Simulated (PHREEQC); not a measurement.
PHREEQC input (ion-association model, phreeqc.dat):

```
SOLUTION 1
  temp 25
  units mmol/kgw
  pH 7 charge
  Cl 14
  K 14
END
USE solution 1
INCREMENTAL_REACTIONS true
KINETICS 1
  Quartz
    -formula SiO2
    -m0 0.15
    -parms 0.55 1
  -steps 300000 175000 279000 436000 700000 1.11e+06 1.75e+06 2.79e+06 4.36e+06 7e+06 1.11e+07 1.75e+07 2.79e+07 4.36e+07 7e+07 1.11e+08
  -cvode true
EQUILIBRIUM_PHASES 1
  CO2(g) -1.5 10
  O2(g) -0.68 10
SELECTED_OUTPUT 1
  -reset false
  -pH true
  -pe true
  -ionic_strength true
  -water true
  -kinetic_reactants Quartz
  -totals C Cl K Si C(-4) C(4)
  -molalities H+ K+ H4SiO4 Cl- CO3-2 OH- O2 HCO3- CO2 (CO2)2
    H3SiO4- H2SiO4-2
  -saturation_indices Quartz SiO2(a) Sylvite
PRINT
  -reset false
END
```

Selected output (columns that matter, 11 of 16 rows; time (s) added in front):

```
time (s)	Si	m_H4SiO4	si_Quartz	si_SiO2(a)	dk_Quartz
300000	5.0293e-10	5.0293e-10	-5.3163	-6.5849	-5.0293e-10
754000	1.264e-09	1.264e-09	-4.916	-6.1846	-4.6772e-10
1.19e+06	1.9949e-09	1.9949e-09	-4.7178	-5.9865	-7.3092e-10
1.89e+06	3.1684e-09	3.1684e-09	-4.5169	-5.7855	-1.1735e-09
4.75e+06	7.9627e-09	7.9627e-09	-4.1167	-5.3853	-2.9335e-09
1.19e+07	1.9947e-08	1.9947e-08	-3.7179	-4.9865	-7.3078e-09
1.89e+07	3.1678e-08	3.1678e-08	-3.517	-4.7856	-1.1731e-08
3e+07	5.0277e-08	5.0277e-08	-3.3164	-4.585	-1.8599e-08
7.54e+07	1.263e-07	1.263e-07	-2.9164	-4.185	-4.6711e-08
1.89e+08	3.1622e-07	3.1621e-07	-2.5178	-3.7864	-1.1697e-07
3e+08	5.0141e-07	5.0141e-07	-2.3176	-3.5862	-1.8519e-07
```
